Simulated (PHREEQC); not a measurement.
PHREEQC input (ion-association model, phreeqc.dat):

```
SOLUTION 1
  temp 18
  units mg/L
  pH 3.14
  pe 12.9
  Na 426
  K 942
  Ca 744
  Mg 51.9
  Cl 1040
  S(6) 2710 as SO4
  Zn 16.8
  B 3
  Li 0.0717
END
```

Output (species under 1e-10 mol/kgw left out):

```
Initial solution 1.

-----------------------------Solution composition------------------------------

	Elements           Molality       Moles

	B                 2.792e-04   2.792e-04
	Ca                1.867e-02   1.867e-02
	Cl                2.951e-02   2.951e-02
	K                 2.423e-02   2.423e-02
	Li                1.039e-05   1.039e-05
	Mg                2.147e-03   2.147e-03
	Na                1.864e-02   1.864e-02
	S(6)              2.838e-02   2.838e-02
	Zn                2.585e-04   2.585e-04

----------------------------Description of solution----------------------------

                                       pH  =   3.140
                                       pe  =  12.900
    Specific Conductance (µS/cm,  18°C)  = 6499
                        Density (g/cm³)  =   1.00370
                               Volume (L)  =   1.00227
                        Activity of water  =   0.998
                 Ionic strength (mol/kgw)  =   1.043e-01
                       Mass of water (kg)  =   1.000e+00
                 Total alkalinity (eq/kg)  =  -1.471e-03
                       Temperature (°C)  =  18.00
                  Electrical balance (eq)  =   2.488e-04
 Percent error, 100*(Cat-|An|)/(Cat+|An|)  =   0.18
                               Iterations  =   6
                                  Total H  = 1.110147e+02
                                  Total O  = 5.562057e+01

----------------------------Distribution of species----------------------------

                                               Log       Log       Log    mole V
   Species          Molality    Activity  Molality  Activity     Gamma  cm³/mol

   H+              8.778e-04   7.244e-04    -3.057    -3.140    -0.083      0.00
   H2O             5.551e+01   9.981e-01     1.744    -0.001     0.000     18.04
B             2.792e-04
   H3BO3           2.792e-04   2.860e-04    -3.554    -3.544     0.010     38.65
   H2BO3-          2.551e-10   1.993e-10    -9.593    -9.701    -0.107     (0)
Ca            1.867e-02
   Ca+2            1.275e-02   4.974e-03    -1.895    -2.303    -0.409    -17.57
   CaSO4           5.891e-03   6.034e-03    -2.230    -2.219     0.010      7.21
   CaHSO4+         3.347e-05   2.614e-05    -4.475    -4.583    -0.107     (0)
Cl            2.951e-02
   Cl-             2.951e-02   2.260e-02    -1.530    -1.646    -0.116     18.08
   ZnCl+           3.279e-06   2.519e-06    -5.484    -5.599    -0.114    -21.69
   ZnCl2           5.654e-08   5.792e-08    -7.248    -7.237     0.010    117.20
   ZnCl3-          1.831e-09   1.407e-09    -8.737    -8.852    -0.114     15.68
K             2.423e-02
   K+              2.323e-02   1.773e-02    -1.634    -1.751    -0.117      8.99
   KSO4-           1.005e-03   7.915e-04    -2.998    -3.102    -0.104     34.15
Li            1.039e-05
   Li+             1.007e-05   8.008e-06    -4.997    -5.096    -0.100     -0.95
   LiSO4-          3.216e-07   2.517e-07    -6.493    -6.599    -0.106     (0)
Mg            2.147e-03
   Mg+2            1.379e-03   5.608e-04    -2.860    -3.251    -0.391    -20.90
   MgSO4           7.681e-04   7.868e-04    -3.115    -3.104     0.010      5.54
Na            1.864e-02
   Na+             1.802e-02   1.415e-02    -1.744    -1.849    -0.105     -1.48
   NaSO4-          6.191e-04   4.877e-04    -3.208    -3.312    -0.104     16.48
S(6)          2.838e-02
   SO4-2           1.938e-02   7.199e-03    -1.713    -2.143    -0.430     14.49
   CaSO4           5.891e-03   6.034e-03    -2.230    -2.219     0.010      7.21
   KSO4-           1.005e-03   7.915e-04    -2.998    -3.102    -0.104     34.15
   MgSO4           7.681e-04   7.868e-04    -3.115    -3.104     0.010      5.54
   NaSO4-          6.191e-04   4.877e-04    -3.208    -3.312    -0.104     16.48
   HSO4-           5.597e-04   4.372e-04    -3.252    -3.359    -0.107     39.99
   ZnSO4           8.859e-05   9.074e-05    -4.053    -4.042     0.010     22.96
   CaHSO4+         3.347e-05   2.614e-05    -4.475    -4.583    -0.107     (0)
   Zn(SO4)2-2      1.507e-05   5.611e-06    -4.822    -5.251    -0.429    -17.70
   LiSO4-          3.216e-07   2.517e-07    -6.493    -6.599    -0.106     (0)
Zn            2.585e-04
   Zn+2            1.515e-04   5.682e-05    -3.819    -4.245    -0.426    -24.22
   ZnSO4           8.859e-05   9.074e-05    -4.053    -4.042     0.010     22.96
   Zn(SO4)2-2      1.507e-05   5.611e-06    -4.822    -5.251    -0.429    -17.70
   ZnCl+           3.279e-06   2.519e-06    -5.484    -5.599    -0.114    -21.69
   ZnCl2           5.654e-08   5.792e-08    -7.248    -7.237     0.010    117.20
   ZnCl3-          1.831e-09   1.407e-09    -8.737    -8.852    -0.114     15.68

------------------------------Saturation indices-------------------------------

  Phase               SI** log IAP   log K(291 K,   1 atm)

  Gypsum            0.13     -4.45   -4.58  CaSO4:2H2O
  H2(g)           -32.12    -35.20   -3.08  H2
  H2O(g)           -1.69     -0.00    1.69  H2O
  Halite           -5.06     -3.50    1.56  NaCl
  O2(g)           -21.46    -24.30   -2.84  O2
  Sylvite          -4.26     -3.40    0.86  KCl
  Zn(OH)2(e)       -9.47      2.03   11.50  Zn(OH)2

**For a gas, SI = log10(fugacity). Fugacity = pressure * phi / 1 atm.
  For ideal gases, phi = 1.
```

No solid was allowed to form. Saturation is exceeded, for instance for Gypsum; the values hold only as long as no solid forms. Species that the database lacks are ignored. Rows of some solids may be left out of the saturation table. Solids whose constants lack an enthalpy keep their 25 °C log K in the table.
